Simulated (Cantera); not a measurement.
**Adiabatic ignition**

An adiabatic, constant-volume homogeneous reactor starts with 10.7 % C₂H₄, 24.8 % O₂, 64.4 % N₂, at 1800 K and 4.93 atm.

Computed with Cantera and GRI-Mech 3.0 (53 species, 325 reactions). GRI-Mech 3.0 was tuned for natural gas; its chemistry of ethylene as a main component is partial and can be far from experiment. Above 3000 K some thermodynamic fits are extrapolated.

```
t (s)     T (K)  P (bar)  x C₂H₄    x O₂   x CH₂O  x C₂H₂     x NO     x CH₄     x OH
--------  -----  -------  ------  ------  -------  ------  -------  --------  -------
2.00e-6    2571     7.87  0.0105   0.130  0.00160  0.0156  3.80e-6   0.00177  0.00673
5.97e-6    3468     11.2  <1e-12  0.0165  2.87e-8  <1e-12  0.00642  2.54e-12   0.0379
1.78e-5    3455     11.1  <1e-12  0.0145  2.97e-8  <1e-12   0.0149  2.85e-12   0.0360
5.32e-5    3452     11.1  <1e-12  0.0141  2.99e-8  <1e-12   0.0167  2.92e-12   0.0356
0.000159   3452     11.1  <1e-12  0.0141  2.99e-8  <1e-12   0.0167  2.92e-12   0.0356
0.000475   3452     11.1  <1e-12  0.0141  2.99e-8  <1e-12   0.0167  2.92e-12   0.0356
0.00142    3452     11.1  <1e-12  0.0141  2.99e-8  <1e-12   0.0167  2.92e-12   0.0356
0.00423    3452     11.1  <1e-12  0.0141  2.99e-8  <1e-12   0.0167  2.92e-12   0.0356
0.0126     3452     11.1  <1e-12  0.0141  2.99e-8  <1e-12   0.0167  2.92e-12   0.0356
0.0377     3452     11.1  <1e-12  0.0141  2.99e-8  <1e-12   0.0167  2.92e-12   0.0356
0.113      3452     11.1  <1e-12  0.0141  2.99e-8  <1e-12   0.0167  2.92e-12   0.0356
0.336      3452     11.1  <1e-12  0.0141  2.99e-8  <1e-12   0.0167  2.92e-12   0.0356
1.00       3452     11.1  <1e-12  0.0141  2.99e-8  <1e-12   0.0167  2.92e-12   0.0356
3.00       3452     11.1  <1e-12  0.0141  2.99e-8  <1e-12   0.0167  2.92e-12   0.0356
```
x: mole fraction; the columns are a selection and need not sum to one.

The time of steepest temperature rise is 2.08 µs, the temperature at 3.00 s is 3452 K and the equilibrium temperature comes out as 3452 K. The x(C₂H₄) at 3.00 s is <1e-12 (gas-phase equilibrium <1e-12) and the x(O₂) at 3.00 s is 0.0141 (gas-phase equilibrium 0.0141). The x(CH₂O) at 3.00 s is 2.99e-8 (gas-phase equilibrium 2.99e-8).
